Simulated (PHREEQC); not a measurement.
Part of a PHREEQC output (ion-association model, wateq4f.dat) (species under 1e-09 mol/kgw left out):

```
Initial solution 1.

-----------------------------Solution composition------------------------------

	Elements           Molality       Moles

	Ag                7.740e-02   7.740e-02
	F                 7.740e-02   7.740e-02
	N(5)              1.500e-03   1.500e-03

----------------------------Description of solution----------------------------

                                       pH  =   4.792      Charge balance
                                       pe  =   4.000
                        Activity of water  =   0.997
                 Ionic strength (mol/kgw)  =   6.998e-02
                       Mass of water (kg)  =   1.000e+00
                 Total alkalinity (eq/kg)  =  -1.500e-03
                       Temperature (°C)  =  20.00
                  Electrical balance (eq)  =  -2.385e-12
 Percent error, 100*(Cat-|An|)/(Cat+|An|)  =  -0.00
                               Iterations  =   5
                                  Total H  = 1.110139e+02
                                  Total O  = 5.551072e+01

----------------------------Distribution of species----------------------------

                                               Log       Log       Log    mole V
   Species          Molality    Activity  Molality  Activity     Gamma  cm³/mol

   H+              1.918e-05   1.613e-05    -4.717    -4.792    -0.075      0.00
   H2O             5.551e+01   9.975e-01     1.744    -0.001     0.000     18.05
Ag            7.740e-02
   Ag+             6.997e-02   5.620e-02    -1.155    -1.250    -0.095     (0)
   AgF             7.402e-03   7.522e-03    -2.131    -2.124     0.007     (0)
   AgNO3           3.259e-05   3.312e-05    -4.487    -4.480     0.007     (0)
   AgOH            3.419e-09   3.475e-09    -8.466    -8.459     0.007     (0)
F             7.740e-02
   F-              6.822e-02   5.386e-02    -1.166    -1.269    -0.103     (0)
   AgF             7.402e-03   7.522e-03    -2.131    -2.124     0.007     (0)
   HF              1.173e-03   1.192e-03    -2.931    -2.924     0.007     (0)
   HF2-            2.992e-04   2.362e-04    -3.524    -3.627    -0.103     (0)
   H2F2            4.354e-06   4.425e-06    -5.361    -5.354     0.007     (0)
N(5)          1.500e-03
   NO3-            1.467e-03   1.149e-03    -2.833    -2.940    -0.106     (0)
   AgNO3           3.259e-05   3.312e-05    -4.487    -4.480     0.007     (0)

------------------------------Saturation indices-------------------------------

  Phase               SI** log IAP   log K(293 K,   1 atm)

  Ag2O             -5.63      7.08   12.71  Ag2O
  AgF:4H2O         -3.02     -2.52    0.50  AgF:4H2O
  AgMetal           8.58     -5.25  -13.83  Ag
  H2(g)           -17.58    -20.71   -3.13  H2
  H2O(g)           -1.64     -0.00    1.64  H2O
  O2(g)           -49.74    -52.60   -2.85  O2

**For a gas, SI = log10(fugacity). Fugacity = pressure * phi / 1 atm.
  For ideal gases, phi = 1.
```

Task: What share of the F does its main species hold, and what mean charge does dissolved F carry?

Result: F- holds 88 % of the F; over all its species the charge per F is -0.89.

Precipitation was switched off in this run. Species that the database lacks are ignored. Rows of some solids may be left out of the saturation table. The pe isn't typed and stays at its default of 4, so the indices of metals, sulfur and redox gases mean little.
